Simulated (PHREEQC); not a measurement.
Part of a PHREEQC output (ion-association model, wateq4f.dat) (species under 1e-09 mol/kgw left out):

```
Initial solution 1.

-----------------------------Solution composition------------------------------

	Elements           Molality       Moles

	Cu(2)             4.700e-04   4.700e-04
	K                 5.200e-05   5.200e-05
	N(5)              1.019e-02   1.019e-02
	Pb                4.600e-03   4.600e-03

----------------------------Description of solution----------------------------

                                       pH  =   5.093      Charge balance
                                       pe  =   4.000
                        Activity of water  =   1.000
                 Ionic strength (mol/kgw)  =   1.451e-02
                       Mass of water (kg)  =   1.000e+00
                 Total alkalinity (eq/kg)  =  -3.888e-19
                       Temperature (°C)  =  25.00
                  Electrical balance (eq)  =   5.429e-17
 Percent error, 100*(Cat-|An|)/(Cat+|An|)  =   0.00
                               Iterations  =   9
                                  Total H  = 1.110125e+02
                                  Total O  = 5.553680e+01

----------------------------Distribution of species----------------------------

                                               Log       Log       Log    mole V
   Species          Molality    Activity  Molality  Activity     Gamma  cm³/mol

   H+              8.961e-06   8.074e-06    -5.048    -5.093    -0.045      0.00
   OH-             1.404e-09   1.240e-09    -8.853    -8.907    -0.054     (0)
   H2O             5.551e+01   9.997e-01     1.744    -0.000     0.000     18.07
Cu(2)         4.700e-04
   Cu+2            4.693e-04   2.971e-04    -3.329    -3.527    -0.199     (0)
   CuOH+           4.156e-07   3.679e-07    -6.381    -6.434    -0.053     (0)
   Cu2(OH)2+2      9.613e-08   5.922e-08    -7.017    -7.228    -0.210     (0)
   Cu(OH)2         9.485e-08   9.517e-08    -7.023    -7.021     0.001     (0)
K             5.200e-05
   K+              5.200e-05   4.595e-05    -4.284    -4.338    -0.054     (0)
N(5)          1.019e-02
   NO3-            9.817e-03   8.651e-03    -2.008    -2.063    -0.055     (0)
   PbNO3+          3.751e-04   3.323e-04    -3.426    -3.478    -0.053     (0)
Pb            4.600e-03
   Pb+2            4.216e-03   2.597e-03    -2.375    -2.586    -0.210     (0)
   PbNO3+          3.751e-04   3.323e-04    -3.426    -3.478    -0.053     (0)
   PbOH+           7.077e-06   6.270e-06    -5.150    -5.203    -0.053     (0)
   Pb2OH+3         1.084e-06   3.645e-07    -5.965    -6.438    -0.473     (0)

------------------------------Saturation indices-------------------------------

  Phase               SI** log IAP   log K(298 K,   1 atm)

  Cu(OH)2          -1.98      6.66    8.64  Cu(OH)2
  Cu2(OH)3NO3      -3.08      6.16    9.24  Cu2(OH)3NO3
  H2(g)           -18.19    -21.34   -3.15  H2
  H2O(g)           -1.51     -0.00    1.51  H2O
  Litharge         -5.12      7.60   12.72  PbO
  Massicot         -5.31      7.60   12.91  PbO
  Minium          -32.70     40.99   73.69  Pb3O4
  O2(g)           -46.82    -49.71   -2.89  O2
  Pb(OH)2          -0.55      7.60    8.15  Pb(OH)2
  Pb2O(OH)2       -11.00     15.20   26.20  PbO:Pb(OH)2
  Pb2O3           -27.65     33.39   61.04  Pb2O3
  PbMetal         -14.86    -10.59    4.27  Pb
  PbO:0.3H2O       -5.38      7.60   12.98  PbO:0.33H2O
  Plattnerite     -23.51     25.79   49.30  PbO2
  Tenorite         -0.96      6.66    7.62  CuO

**For a gas, SI = log10(fugacity). Fugacity = pressure * phi / 1 atm.
  For ideal gases, phi = 1.
```

**Question.** What share of the Pb does its main species hold, and what mean charge does dissolved Pb carry?

**Answer.** Pb+2 holds 92 % of the Pb; over all its species the charge per Pb is 1.92.

This is a speciation only: nothing precipitates in the calculation. Rows of some solids may be left out of the saturation table. The pe isn't typed and stays at its default of 4, so the indices of metals, sulfur and redox gases mean little.
